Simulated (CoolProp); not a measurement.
The fluid at 293.15 K and 0.148 MPa is throttled through a valve to 0.0557 MPa with no heat exchange. The same conditions are run with several fluids, on thermodynamics alone (safety and materials aside).

The numbers come from the reference Helmholtz-energy equation of state of each fluid (propyne: Polt 1992; R1234yf: Lemmon 2022; CF4 (R14): Platzer 1990; R143a: Lemmon and Jacobsen 2000; chloromethane (R40): Thol 2014) in CoolProp. The equations of Platzer and Polt are older, rougher fits.

**Question.** Rank propyne, R1234yf, CF4 (R14), R143a, chloromethane (R40) by temperature change (K), highest first.

**Answer.** CF4 (R14) (-0.5), R1234yf (-1.8), R143a (-1.9), propyne (-2.3), chloromethane (R40) (-3.7)

| fluid | final density (kg/m³) |
|---|---|
| propyne | 0.932 |
| R1234yf | 2.66 |
| CF4 (R14) | 2.02 |
| R143a | 1.95 |
| chloromethane (R40) | 1.18 |
